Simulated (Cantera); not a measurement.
An adiabatic, constant-pressure homogeneous reactor starts with C2H4 : O2 : N2 = 1 : 7.5 : 28.2 (molar parts), equivalence ratio 0.40, at 1550 K and 7.90 bar. Integrator tolerance rtol = 1e-08.

Detailed kinetics in Cantera: GRI-Mech 3.0 (53 species, 325 reactions). GRI-Mech 3.0 was tuned for natural gas; its chemistry of ethylene as a main component is partial and can be far from experiment.

Problem. What does this change do: pressure from 7.90 bar to 1.00 bar?

Solution. 
```csv
quantity,before,after
time of steepest temperature rise,6.83 µs,37.7 µs
temperature at 0.300 s,2422 K,2389 K
equilibrium temperature,2422 K,2389 K
x(C2H4) at 0.300 s,<1e-12 (gas-phase equilibrium <1e-12),<1e-12 (gas-phase equilibrium <1e-12)
x(O2) at 0.300 s,0.114 (gas-phase equilibrium 0.114),0.114 (gas-phase equilibrium 0.114)
x(NO2) at 0.300 s,2.90e-5 (gas-phase equilibrium 2.90e-5),1.01e-5 (gas-phase equilibrium 1.01e-5)
x(O) at 0.300 s,0.00118 (gas-phase equilibrium 0.00118),0.00278 (gas-phase equilibrium 0.00278)
x(CH4) at 0.300 s,<1e-12 (gas-phase equilibrium <1e-12),<1e-12 (gas-phase equilibrium <1e-12)
x(CO2) at 0.300 s,0.0530 (gas-phase equilibrium 0.0530),0.0512 (gas-phase equilibrium 0.0512)
```

Problem. What does this change do: O2 7.5 to 2.3 parts?

Solution. 
| quantity | before | after |
|---|---|---|
| time of steepest temperature rise | 6.83 µs | 9.90 µs |
| temperature at 0.300 s | 2422 K | 2330 K |
| equilibrium temperature | 2422 K | 2330 K |
| x(C2H4) at 0.300 s | <1e-12 (gas-phase equilibrium <1e-12) | <1e-12 (gas-phase equilibrium <1e-12) |
| x(O2) at 0.300 s | 0.114 (gas-phase equilibrium 0.114) | 1.88e-5 (gas-phase equilibrium 1.88e-5) |
| x(NO2) at 0.300 s | 2.90e-5 (gas-phase equilibrium 2.90e-5) | 4.78e-9 (gas-phase equilibrium 4.78e-9) |
| x(O) at 0.300 s | 0.00118 (gas-phase equilibrium 0.00118) | 9.15e-6 (gas-phase equilibrium 9.15e-6) |
| x(CH4) at 0.300 s | <1e-12 (gas-phase equilibrium <1e-12) | <1e-12 (gas-phase equilibrium <1e-12) |
| x(CO2) at 0.300 s | 0.0530 (gas-phase equilibrium 0.0530) | 0.0288 (gas-phase equilibrium 0.0288) |

Problem. What does this change do: pressure from 7.90 bar to 5.00 bar?

Solution. 
| quantity | before | after |
|---|---|---|
| time of steepest temperature rise | 6.83 µs | 9.43 µs |
| temperature at 0.300 s | 2422 K | 2417 K |
| equilibrium temperature | 2422 K | 2417 K |
| x(C2H4) at 0.300 s | <1e-12 (gas-phase equilibrium <1e-12) | <1e-12 (gas-phase equilibrium <1e-12) |
| x(O2) at 0.300 s | 0.114 (gas-phase equilibrium 0.114) | 0.114 (gas-phase equilibrium 0.114) |
| x(NO2) at 0.300 s | 2.90e-5 (gas-phase equilibrium 2.90e-5) | 2.30e-5 (gas-phase equilibrium 2.30e-5) |
| x(O) at 0.300 s | 0.00118 (gas-phase equilibrium 0.00118) | 0.00144 (gas-phase equilibrium 0.00144) |
| x(CH4) at 0.300 s | <1e-12 (gas-phase equilibrium <1e-12) | <1e-12 (gas-phase equilibrium <1e-12) |
| x(CO2) at 0.300 s | 0.0530 (gas-phase equilibrium 0.0530) | 0.0527 (gas-phase equilibrium 0.0527) |
